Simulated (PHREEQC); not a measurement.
0.65 mol of Quartz (SiO2) reacts with 1 kg of water at 60 °C by the database's rate law, with 6.7 m² per mol, salt factor 1. Oxygen alone is held at its pressure in air (log pO2 = -0.68). The system is closed to CO2. Nothing may precipitate in this run.

Computed with PHREEQC (ion-association model, phreeqc.dat).

```json
[
 {"time (s)": "100000", "pH": "6.51", "dissolved Si (mol/kgw)": "4.01e-7", "SI of Quartz": "-2.88"},
 {"time (s)": "158000", "pH": "6.51", "dissolved Si (mol/kgw)": "6.33e-7", "SI of Quartz": "-2.68"},
 {"time (s)": "251000", "pH": "6.51", "dissolved Si (mol/kgw)": "1.00e-6", "SI of Quartz": "-2.48"},
 {"time (s)": "398000", "pH": "6.51", "dissolved Si (mol/kgw)": "1.59e-6", "SI of Quartz": "-2.28"},
 {"time (s)": "631000", "pH": "6.51", "dissolved Si (mol/kgw)": "2.52e-6", "SI of Quartz": "-2.08"},
 {"time (s)": "1000000", "pH": "6.50", "dissolved Si (mol/kgw)": "3.98e-6", "SI of Quartz": "-1.88"},
 {"time (s)": "1580000", "pH": "6.50", "dissolved Si (mol/kgw)": "6.27e-6", "SI of Quartz": "-1.68"},
 {"time (s)": "2510000", "pH": "6.50", "dissolved Si (mol/kgw)": "9.90e-6", "SI of Quartz": "-1.49"},
 {"time (s)": "3980000", "pH": "6.49", "dissolved Si (mol/kgw)": "1.55e-5", "SI of Quartz": "-1.29"},
 {"time (s)": "6310000", "pH": "6.49", "dissolved Si (mol/kgw)": "2.43e-5", "SI of Quartz": "-1.10"},
 {"time (s)": "1.00e7", "pH": "6.48", "dissolved Si (mol/kgw)": "3.76e-5", "SI of Quartz": "-0.91"},
 {"time (s)": "1.58e7", "pH": "6.46", "dissolved Si (mol/kgw)": "5.72e-5", "SI of Quartz": "-0.72"},
 {"time (s)": "2.51e7", "pH": "6.44", "dissolved Si (mol/kgw)": "8.56e-5", "SI of Quartz": "-0.55"},
 {"time (s)": "3.98e7", "pH": "6.42", "dissolved Si (mol/kgw)": "0.000124", "SI of Quartz": "-0.39"},
 {"time (s)": "6.31e7", "pH": "6.39", "dissolved Si (mol/kgw)": "0.000172", "SI of Quartz": "-0.25"},
 {"time (s)": "1.00e8", "pH": "6.37", "dissolved Si (mol/kgw)": "0.000222", "SI of Quartz": "-0.13"}
]
```

Away from 25 °C the constants follow the database's enthalpies or fits; those with neither stay at their 25 °C values.
